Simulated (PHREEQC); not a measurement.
Make-up at 34 °C: 14 mmol/kgw MgCl2. Closed to the air; pH follows from the charge balance.

Computed with PHREEQC (ion-association model, wateq4f.dat).

| quantity | before | after |
|---|---|---|
| MgOH+ (mol/kgw) | 2.39e-7 | 7.33e-9 |
| SI of Brucite (Mg(OH)2) | -5.30 | -6.46 |

Q: What was changed between the two runs?
A) diluted 100-fold with water
B) MgCl2 from 0.014 to 0.028 mol/kgw
C) diluted 5-fold with water
D) diluted 10-fold with water

A: A, diluted 100-fold with water

This is a speciation only: nothing precipitates in the calculation.
